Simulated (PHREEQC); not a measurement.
## Alkaline etch or developer

Consider water at 40 °C with 0.0022 mol/kgw KOH, 0.014 mol/kgw NaAlO2 and 8.5e-05 mol/kgw (CH3)4NCl. Closed to the air; pH follows from the charge balance.

The numbers come from PHREEQC with the ion-association model, wateq4f.dat.

Q: Give the saturation index SI = log(IAP/K) of Boehmite (AlOOH), Al(OH)3(a) (Al(OH)3), Gibbsite (Al(OH)3), before anything precipitates. Which could form?

A: Boehmite +0.86; Al(OH)3(a) -1.42; Gibbsite +1.14. Supersaturated: Boehmite, Gibbsite. (pH 10.83.)

(CH3)4N+ isn't in the database: it is added as a free cation with an ion size of 4 Å. At this temperature some constants are extrapolated from 25 °C, and those without enthalpy data are left unchanged.
